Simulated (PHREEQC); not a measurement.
# Acid mine or pickling water: an equilibrium model

A made-up water analysis in mg/kgw, 8.2 °C, pH 3.81, pe 10.9:

```
constituent  mg/kgw
-----------  ------
Na             3.97
K              58.6
Ca             80.2
Mg             15.4
Cl             21.5
S(6) as SO4     318
Mn(2)          1.02
Cu(2)          1.21
Pb             2.97
Ba            0.241
```

Valence states are taken as typed.

The numbers come from PHREEQC with the ion-association model, phreeqc.dat.

Each row changes one thing in this solution. No solid was allowed to form.

```tsv
case	ionic strength (mol/kgw)	SO4-2 (mol/kgw)	Mg+2 (mol/kgw)	CaSO4 (mol/kgw)	MgSO4 (mol/kgw)	HSO4- (mol/kgw)	SI of Anglesite (PbSO4)	SI of Gypsum (CaSO4:2H2O)
as made	0.0114	0.00284	0.000535	0.000323	9.86e-5	2.23e-5	-0.10	-1.09
Cu(2) from 1.21 to 3.63 mg/kgw	0.0115	0.00283	0.000535	0.000322	9.83e-5	2.22e-5	-0.11	-1.09
temperature from 8.2 to 90 °C at the same typed pH	0.0100	0.00241	0.000334	0.000405	0.000299	0.000141	-0.56	-1.02
Mg from 15.4 to 46.2 mg/kgw	0.0134	0.00270	0.00163	0.000294	0.000270	2.08e-5	-0.13	-1.13
```

Some of these states are supersaturated (in Barite, for instance). Constants without temperature data keep their 25 °C values here.
